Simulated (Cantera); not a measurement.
Stirred combustor or abatement burner

A perfectly stirred reactor is fed with 4.61 % C₂H₄, 13.8 % O₂, 81.6 % N₂, equivalence ratio 1.0, at 160000 Pa; it is adiabatic with a 675 K inlet, and is followed from long to short residence time, starting on the burning branch (τ in s: 0.099, 0.042, 0.018, 0.0078, 0.0033, 0.0014, 0.00061, 0.00026, 0.00011, 4.7e-05, 2e-05, 8.6e-06).

Computed with Cantera and GRI-Mech 3.0 (53 species, 325 reactions). GRI-Mech 3.0 was tuned for natural gas; its chemistry of ethylene as a main component is partial and can be far from experiment.

| τ (s) | T (K) | x C₂H₄ | x O₂ | x H₂O | x CO₂ | x NO |
|---|---|---|---|---|---|---|
| 0.099 | 2198 | 1.35e-6 | 0.00501 | 0.0882 | 0.0816 | 0.000802 |
| 0.042 | 2180 | 2.60e-6 | 0.00603 | 0.0875 | 0.0798 | 0.000642 |
| 0.018 | 2155 | 4.74e-6 | 0.00740 | 0.0863 | 0.0773 | 0.000507 |
| 0.0078 | 2121 | 8.33e-6 | 0.00910 | 0.0848 | 0.0742 | 0.000390 |
| 0.0033 | 2077 | 1.48e-5 | 0.0112 | 0.0828 | 0.0705 | 0.000289 |
| 0.0014 | 2024 | 2.67e-5 | 0.0134 | 0.0805 | 0.0664 | 0.000209 |
| 0.00061 | 1967 | 4.97e-5 | 0.0159 | 0.0779 | 0.0622 | 0.000149 |
| 0.00026 | 1902 | 0.000101 | 0.0188 | 0.0753 | 0.0574 | 0.000100 |
| 0.00011 | 1829 | 0.000236 | 0.0231 | 0.0730 | 0.0507 | 6.12e-5 |
| 4.7e-5 | 1726 | 0.000751 | 0.0319 | 0.0707 | 0.0381 | 2.74e-5 |
| 2.0e-5 | 675 | 0.0461 | 0.138 | <1e-12 | <1e-12 | <1e-12 |
| 8.6e-6 | 675 | 0.0461 | 0.138 | <1e-12 | <1e-12 | <1e-12 |
x: mole fraction; the columns are a selection and need not sum to one.
